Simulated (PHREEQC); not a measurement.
Dissolve 0.0013 mol/kgw Cu(NO3)2 and 0.00076 mol/kgw FeCl3 at 25 °C. Closed to the air; pH follows from the charge balance.

The numbers come from PHREEQC with the ion-association model, phreeqc.dat.

Give the saturation index SI = log(IAP/K) of Hematite (Fe2O3), Goethite (FeOOH), Fe(OH)3(a) (Fe(OH)3), before anything precipitates. Which could form?

Hematite +13.91; Goethite +5.95; Fe(OH)3(a) +0.06. Supersaturated: Hematite, Goethite, Fe(OH)3(a). (pH 3.11.)
